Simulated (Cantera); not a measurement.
Charge: 1 mol CH4, 0.063 mol NH3, at 1075 K and 26.0 mbar.

Equilibrium computed with Cantera from the NASA thermochemical tables; the gas is ideal and each condensed phase is pure. Candidate condensed phases: C, C6H6, C7H8, C8H18; 92 gas species. Rates play no part.

Base state: H2 0.984, N2 0.0148, CH4 0.00114 (mole fractions); condensed: C(graphite).

### Question
What changes in the equilibrium state with this change: temperature from 1075 K to 700 K?

### Answer
```json
[
 {"species": "H2", "before": "0.984", "after": "0.830"},
 {"species": "CH4", "before": "0.00114", "after": "0.153"},
 {"species": "N2", "before": "0.0148", "after": "0.0171"},
 {"species": "NH3", "before": "1.13e-6", "after": "2.41e-5"},
 {"species": "C(graphite), mol", "before": "0.998", "after": "0.719"}
]
```

### Question
What changes in the equilibrium state with this change: 0.0041 mol H2O added?

### Answer
```json
[
 {"species": "H2", "before": "0.984", "after": "0.982"},
 {"species": "N2", "before": "0.0148", "after": "0.0148"},
 {"species": "CO", "before": "0", "after": "0.00192"},
 {"species": "CH4", "before": "0.00114", "after": "0.00113"},
 {"species": "C(graphite), mol", "before": "0.998", "after": "0.993"}
]
```
Further candidate phases: H2O.
